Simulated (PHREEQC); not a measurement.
PHREEQC input (Pitzer model, pitzer.dat):

```
SOLUTION 1
  temp 25
  units mg/kgw
  pH 2.87
  Na 1480
  K 822
  Ca 39.6
  Mg 87.5
  Cl 327
  S(6) 3990 as SO4
  Li 1.5
END
```

Output (species under 1e-10 mol/kgw left out):

```
Initial solution 1.

-----------------------------Solution composition------------------------------

	Elements           Molality       Moles

	Ca                9.880e-04   9.880e-04
	Cl                9.223e-03   9.223e-03
	K                 2.102e-02   2.102e-02
	Li                2.161e-04   2.161e-04
	Mg                3.600e-03   3.600e-03
	Na                6.438e-02   6.438e-02
	S(6)              4.153e-02   4.153e-02

----------------------------Description of solution----------------------------

                                       pH  =   2.870
                                       pe  =   4.000
    Specific Conductance (µS/cm,  25°C)  = 9620
                        Density (g/cm³)  =   1.00285
                               Volume (L)  =   1.00389
                        Activity of water  =   0.998
                 Ionic strength (mol/kgw)  =   1.377e-01
                       Mass of water (kg)  =   1.000e+00
                 Total alkalinity (eq/kg)  =  -3.874e-03
                       Temperature (°C)  =  25.00
                  Electrical balance (eq)  =   6.374e-03
 Percent error, 100*(Cat-|An|)/(Cat+|An|)  =   3.41
                               Iterations  =   9
                         Gamma iterations  =   3
                      Osmotic coefficient  =   0.83414
                         Density of water  =   0.99704
                                  Total H  = 1.110163e+02
                                  Total O  = 5.567236e+01

----------------------------Distribution of species----------------------------

                                                    MacInnes  MacInnes
                                MacInnes       Log       Log       Log    mole V
   Species          Molality    Activity  Molality  Activity     Gamma  cm³/mol

   H+              1.902e-03   1.349e-03    -2.721    -2.870    -0.149      0.00
   H2O             5.551e+01   9.979e-01     1.744    -0.001     0.000     18.07
Ca            9.880e-04
   Ca+2            9.880e-04   1.880e-04    -3.005    -3.726    -0.721    -17.34
Cl            9.223e-03
   Cl-             9.223e-03   6.868e-03    -2.035    -2.163    -0.128     18.39
K             2.102e-02
   K+              2.102e-02   1.528e-02    -1.677    -1.816    -0.139      9.28
Li            2.161e-04
   Li+             2.161e-04   1.631e-04    -3.665    -3.788    -0.122     -1.10
Mg            3.600e-03
   Mg+2            3.600e-03   8.424e-04    -2.444    -3.074    -0.631    -21.04
Na            6.438e-02
   Na+             6.438e-02   4.742e-02    -1.191    -1.324    -0.133     -1.02
S(6)          4.153e-02
   SO4-2           3.956e-02   1.146e-02    -1.403    -1.941    -0.538     16.11
   HSO4-           1.972e-03   1.473e-03    -2.705    -2.832    -0.127     40.59

------------------------------Saturation indices-------------------------------

  Phase               SI** log IAP   log K(298 K,   1 atm)

  Arcanite         -3.69     -5.57   -1.88  K2SO4
  Bischofite      -12.00     -7.41    4.59  MgCl2:6H2O
  Brucite         -14.45    -25.33  -10.88  Mg(OH)2
  Carnallite      -15.81    -11.39    4.42  KMgCl3:6H2O
  Epsomite         -3.17     -5.02   -1.85  MgSO4:7H2O
  Glaserite        -6.85    -10.65   -3.80  NaK3(SO4)2
  Glauberite       -4.91    -10.26   -5.35  Na2Ca(SO4)2
  Goergeyite       -4.54    -33.91  -29.37  K2Ca5(SO4)6H2O
  Gypsum           -1.07     -5.67   -4.60  CaSO4:2H2O
  H2O(g)           -1.50     -0.00    1.50  H2O
  Halite           -5.07     -3.49    1.58  NaCl
  Hexahydrite      -3.45     -5.02   -1.57  MgSO4:6H2O
  Kainite          -8.80     -9.00   -0.19  KMgClSO4:3H2O
  Kieserite        -4.75     -5.02   -0.27  MgSO4:H2O
  Leonhardite      -4.13     -5.02   -0.89  MgSO4:4H2O
  Leonite          -6.61    -10.59   -3.98  K2Mg(SO4)2:4H2O
  MgCl2_2H2O      -21.96     -7.40   14.56  MgCl2:2H2O
  MgCl2_4H2O      -14.38     -7.40    6.98  MgCl2:4H2O
  Mirabilite       -3.36     -4.60   -1.24  Na2SO4:10H2O
  Misenite        -34.53    -45.33  -10.81  K8H6(SO4)7
  Pentahydrite     -3.73     -5.02   -1.28  MgSO4:5H2O
  Polyhalite       -8.18    -21.92  -13.74  K2MgCa2(SO4)4:2H2O
  Portlandite     -20.79    -25.98   -5.19  Ca(OH)2
  Schoenite        -6.27    -10.59   -4.33  K2Mg(SO4)2:6H2O
  Sylvite          -4.88     -3.98    0.90  KCl
  Syngenite        -4.81    -11.24   -6.43  K2Ca(SO4)2:H2O
  Thenardite       -4.29     -4.59   -0.30  Na2SO4

**For a gas, SI = log10(fugacity). Fugacity = pressure * phi / 1 atm.
  For ideal gases, phi = 1.
```

This is a speciation only: nothing precipitates in the calculation. Rows of some solids may be left out of the saturation table. The pe isn't typed and stays at its default of 4, so the indices of metals, sulfur and redox gases mean little.
